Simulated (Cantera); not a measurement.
What does this Cantera script print?

```python
import numpy as np
import cantera as ct

gas_names = """
    N2O H NH3
""".split()
cond_names = """
    Hg(cr) Hg(L) HgO(s)
""".split()


# ... load() reads the species with a 1 bar reference pressure and builds the phases ...
species = {s.name: s for s in load("nasa_gas.yaml", gas_names) + load("nasa_condensed.yaml", cond_names)}
# Each term lists the table entries of one substance; the one whose range holds T is used.
reactions = {
    'N2O(g) + 6 H(g) + Hg = HgO + 2 NH3(g)':
        [(-1, ['N2O']), (-6, ['H']), (-1, ['Hg(cr)', 'Hg(L)']), (1, ['HgO(s)']), (2, ['NH3'])],
}


def pick(names, T):
    return next(species[n] for n in names if species[n].thermo.min_temp <= T <= species[n].thermo.max_temp)


results = []
for label, terms in reactions.items():
    print(label)
    print("     T/K   dH/kJ  dS/(J/K)   dG/kJ   log10 K")
    for T in [300, 450, 500, 550, 600, 650, 700, 750, 800]:
        used = [(nu, pick(names, T)) for nu, names in terms]
        dH = sum(nu * s.thermo.h(T) for nu, s in used) / 1e6
        dS = sum(nu * s.thermo.s(T) for nu, s in used) / 1e3
        dG = dH - T * dS / 1e3
        logK = -dG * 1e6 / (ct.gas_constant * T * np.log(10))
        results.append((label, T, dH, dS, dG, logK, [s.name for _, s in used]))
        print(f"{T:8g} {dH:8.1f} {dS:8.1f} {dG:8.1f} {logK:8.2f}")
```

It prints:

```
N2O(g) + 6 H(g) + Hg = HgO + 2 NH3(g)
     T/K   dH/kJ  dS/(J/K)   dG/kJ   log10 K
     300  -1572.4   -529.0  -1413.7   246.14
     450  -1583.0   -557.9  -1332.0   154.61
     500  -1586.2   -564.7  -1303.9   136.22
     550  -1589.3   -570.4  -1275.5   121.14
     600  -1592.1   -575.4  -1246.9   108.55
     650  -1594.8   -579.8  -1218.0    97.88
     700  -1597.4   -583.5  -1188.9    88.72
     750  -1599.8   -586.9  -1159.6    80.76
     800  -1602.1   -589.9  -1130.2    73.79
```

Cantera with NASA thermochemical tables; ideal gases at 1 bar, condensed phases pure. Condensed species are held in their standard states even where they would react or evaporate.
